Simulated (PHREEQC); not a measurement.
PHREEQC input (ion-association model, phreeqc.dat):

```
SOLUTION 1
  temp 20
  units mol/kgw
  pH 7 charge
  C(4) 0.015
  N(-3) 0.015
END
```

Output (species under 1e-08 mol/kgw left out):

```
Initial solution 1.

-----------------------------Solution composition------------------------------

	Elements           Molality       Moles

	C(4)              1.500e-02   1.500e-02
	N(-3)             1.500e-02   1.500e-02

----------------------------Description of solution----------------------------

                                       pH  =   7.858      Charge balance
                                       pe  =   4.000
    Specific Conductance (µS/cm,  20°C)  = 1422
                        Density (g/cm³)  =   0.99874
                               Volume (L)  =   1.00244
                        Activity of water  =   0.999
                 Ionic strength (mol/kgw)  =   1.469e-02
                       Mass of water (kg)  =   1.000e+00
                 Total alkalinity (eq/kg)  =   1.500e-02
                       Total CO2 (mol/kg)  =   1.500e-02
                       Temperature (°C)  =  20.00
                  Electrical balance (eq)  =   2.752e-16
 Percent error, 100*(Cat-|An|)/(Cat+|An|)  =   0.00
                               Iterations  =   5
                                  Total H  = 1.110866e+02
                                  Total O  = 5.555079e+01

----------------------------Distribution of species----------------------------

                                               Log       Log       Log    mole V
   Species          Molality    Activity  Molality  Activity     Gamma  cm³/mol

   OH-             5.581e-07   4.930e-07    -6.253    -6.307    -0.054     -4.23
   H+              1.540e-08   1.388e-08    -7.813    -7.858    -0.045      0.00
   H2O             5.551e+01   9.995e-01     1.744    -0.000     0.000     18.05
C(4)          1.500e-02
   HCO3-           1.451e-02   1.292e-02    -1.838    -1.889    -0.050     24.39
   CO2             4.306e-04   4.320e-04    -3.366    -3.364     0.001     34.19
   CO3-2           6.239e-05   3.919e-05    -4.205    -4.407    -0.202     -5.41
N(-3)         1.500e-02
   NH4+            1.463e-02   1.287e-02    -1.835    -1.890    -0.056     17.87
   NH3             3.676e-04   3.689e-04    -3.435    -3.433     0.001     24.19

------------------------------Saturation indices-------------------------------

  Phase               SI** log IAP   log K(293 K,   1 atm)

  CO2(g)           -1.96     -3.36   -1.41  CO2
  H2(g)           -23.76    -26.84   -3.09  H2
  H2O(g)           -1.63     -0.00    1.63  H2O
  NH3(g)           -5.34     -3.43    1.90  NH3
  O2(g)           -37.48    -40.33   -2.85  O2

**For a gas, SI = log10(fugacity). Fugacity = pressure * phi / 1 atm.
  For ideal gases, phi = 1.
```

This is a speciation only: nothing precipitates in the calculation. Carbamate, which ammonia and carbonate form, is missing from the database. Rows of some solids may be left out of the saturation table. The pe isn't typed and stays at its default of 4, so the indices of metals, sulfur and redox gases mean little.
